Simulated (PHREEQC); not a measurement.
Predominance of Fe at 10 °C: total Fe 5e-06 mol/kgw, in an inert sodium salt; pH is set by adding NaOH or an inert acid, and the ionic strength runs from 0.0010 to 0.13 mol/kgw over the map. No CO2 enters from the air. The second axis is log10 of total F in mol/kgw; Fe is present as Fe(3), under 0.21 atm of O2. Only these solids could form: Hematite.  Each point names the form that holds most of the Fe.

Equilibrium calculation in PHREEQC: ion-association model, wateq4f.dat.

```
log total F | pH from 1 to 13 in steps of 1
  -2.6 | C  D  E  A  A  A  A  A  A  A  A  A  A
 -3.02 | C  D  A  A  A  A  A  A  A  A  A  A  A
 -3.43 | C  C  A  A  A  A  A  A  A  A  A  A  A
 -3.85 | B  A  A  A  A  A  A  A  A  A  A  A  A
 -4.27 | B  A  A  A  A  A  A  A  A  A  A  A  A
 -4.68 | B  A  A  A  A  A  A  A  A  A  A  A  A
  -5.1 | B  A  A  A  A  A  A  A  A  A  A  A  A
 -5.52 | B  A  A  A  A  A  A  A  A  A  A  A  A
 -5.93 | B  A  A  A  A  A  A  A  A  A  A  A  A
 -6.35 | B  A  A  A  A  A  A  A  A  A  A  A  A
 -6.77 | B  A  A  A  A  A  A  A  A  A  A  A  A
 -7.18 | B  A  A  A  A  A  A  A  A  A  A  A  A
  -7.6 | B  A  A  A  A  A  A  A  A  A  A  A  A
```

Key: A = Hematite (solid), B = Fe+3, C = FeF+2, D = FeF2+, E = FeF3 (aq).

Phases and species missing from the database can't appear, and slow reactions may keep a real system off this map. Away from 25 °C the constants follow the database's enthalpies or fits; those with neither stay at their 25 °C values. Fluoro complexes past AlF4- and FeF3 are missing from the database.
